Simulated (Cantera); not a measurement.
# CH₃SiCl₃ + C₂H₂ + H₂ (silicon carbide growth)

Charge: 1 mol CH₃SiCl₃, a varied amount of C₂H₂, 140 mol H₂, held at 100000 Pa.

Cantera equilibrium calculation (NASA polynomials, part measured and part estimated; ideal gas, pure solids and liquids). Candidate condensed phases: C, C₆H₆, C₇H₈, C₈H₁₈, Si, SiC; 109 gas species. The feed counts by its element totals alone. The tables' values for SiCl₃ are old estimates. Rates play no part.

Stable condensed phases:

```
T in °C \ n(C₂H₂) in mol
         0.14 0.21  0.3 0.44 0.64 0.92  1.3
   2000     A    A    A    A    B    B    B
   1925     A    A    A    B    B    B    B
   1850     A    A    B    B    B    B    B
   1775     A    B    B    B    B    B    B
   1700     B    B    B    B    B    B    B
   1625     B    B    B    B    B    B    B
   1550     B    B    B    B    B    B    B
   1475     B    B    B    B    B    B    B
   1400     B    B    B    B    B    B    B
   1325     B    B    B    B    B    B    B
   1250     A    B    B    B    B    B    B
   1175     A    A    B    B    B    B    B
   1100     A    A    A    B    B    B    B
```

A: SiC; B: C + SiC.
